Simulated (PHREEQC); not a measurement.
## Spent oxide etchant (model solution)

Dissolve 4.6 mmol/kgw HF, 26 mmol/kgw (NH4)2SiF6, 1.3 mmol/kgw H3BO3 and 0.074 mmol/kgw HCl at 61 °C. Closed to the air; pH follows from the charge balance.

Equilibrium calculation in PHREEQC: ion-association model, phreeqc.dat.

**Question.** Give the saturation index SI = log(IAP/K) of Chalcedony (SiO2), Quartz (SiO2), SiO2(a) (SiO2), before anything precipitates. Which could form?

**Answer.** Chalcedony +0.33; Quartz +0.66; SiO2(a) -0.40. Supersaturated: Chalcedony, Quartz. (pH 3.01.)

At this temperature some constants are extrapolated from 25 °C, and those without enthalpy data are left unchanged. SiF6-2 is the database's only silicon fluoride. Real BF4- forms and hydrolyses slowly; the run takes it at equilibrium.

A positive SI says that a solid can form, not how fast.
